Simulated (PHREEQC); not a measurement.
PHREEQC input (Pitzer model, pitzer.dat):

```
SOLUTION 1
  temp 25
  units mol/kgw
  pH 7 charge
  Cl 0.002748
  Mg 0.001
  C(4) 1.6e-05
  Na 0.000748
END
```

Output (species under 1e-12 mol/kgw left out):

```
Initial solution 1.

-----------------------------Solution composition------------------------------

	Elements           Molality       Moles

	C(4)              1.600e-05   1.600e-05
	Cl                2.748e-03   2.748e-03
	Mg                1.000e-03   1.000e-03
	Na                7.480e-04   7.480e-04

----------------------------Description of solution----------------------------

                                       pH  =   5.608      Charge balance
                                       pe  =   4.000
    Specific Conductance (µS/cm,  25°C)  = 333
                        Density (g/cm³)  =   0.99715
                               Volume (L)  =   1.00299
                        Activity of water  =   1.000
                 Ionic strength (mol/kgw)  =   3.751e-03
                       Mass of water (kg)  =   1.000e+00
                 Total alkalinity (eq/kg)  =   1.011e-18
                       Total CO2 (mol/kg)  =   1.600e-05
                       Temperature (°C)  =  25.00
                  Electrical balance (eq)  =   1.575e-15
 Percent error, 100*(Cat-|An|)/(Cat+|An|)  =   0.00
                               Iterations  =  10
                         Gamma iterations  =   2
                      Osmotic coefficient  =   0.96510
                         Density of water  =   0.99704
                                  Total H  = 1.110124e+02
                                  Total O  = 5.550625e+01

----------------------------Distribution of species----------------------------

                                                    MacInnes  MacInnes
                                MacInnes       Log       Log       Log    mole V
   Species          Molality    Activity  Molality  Activity     Gamma  cm³/mol

   H+              2.634e-06   2.465e-06    -5.579    -5.608    -0.029      0.00
   OH-             4.407e-09   4.106e-09    -8.356    -8.387    -0.031     -4.08
   H2O             5.551e+01   9.999e-01     1.744    -0.000     0.000     18.07
C(4)          1.600e-05
   CO2             1.337e-05   1.338e-05    -4.874    -4.874     0.000     34.43
   HCO3-           2.629e-06   2.472e-06    -5.580    -5.607    -0.027     24.78
   CO3-2           6.108e-11   4.592e-11   -10.214   -10.338    -0.124     -3.64
   MgCO3           2.997e-11   2.997e-11   -10.523   -10.523     0.000    -17.09
Cl            2.748e-03
   Cl-             2.748e-03   2.571e-03    -2.561    -2.590    -0.029     18.10
Mg            1.000e-03
   Mg+2            1.000e-03   7.702e-04    -3.000    -3.113    -0.113    -21.73
   MgOH+           5.156e-10   4.850e-10    -9.288    -9.314    -0.027     (0)
   MgCO3           2.997e-11   2.997e-11   -10.523   -10.523     0.000    -17.09
Na            7.480e-04
   Na+             7.480e-04   6.995e-04    -3.126    -3.155    -0.029     -1.43

------------------------------Saturation indices-------------------------------

  Phase               SI** log IAP   log K(298 K,   1 atm)

  Bischofite      -12.89     -8.29    4.59  MgCl2:6H2O
  Brucite          -9.01    -19.89  -10.88  Mg(OH)2
  CO2(g)           -3.41     -4.87   -1.47  CO2
  H2O(g)           -1.50     -0.00    1.50  H2O
  Halite           -7.33     -5.75    1.58  NaCl
  Magnesite        -5.62    -13.45   -7.83  MgCO3
  MgCl2_2H2O      -22.85     -8.29   14.56  MgCl2:2H2O
  MgCl2_4H2O      -15.27     -8.29    6.98  MgCl2:4H2O
  Nahcolite        -8.36    -19.10  -10.74  NaHCO3
  Natron          -15.82    -16.65   -0.82  Na2CO3:10H2O
  Trona           -24.37    -35.75  -11.38  Na3H(CO3)2:2H2O

**For a gas, SI = log10(fugacity). Fugacity = pressure * phi / 1 atm.
  For ideal gases, phi = 1.
```

Precipitation was switched off in this run. Rows of some solids may be left out of the saturation table. The pe isn't typed and stays at its default of 4, so the indices of metals, sulfur and redox gases mean little.
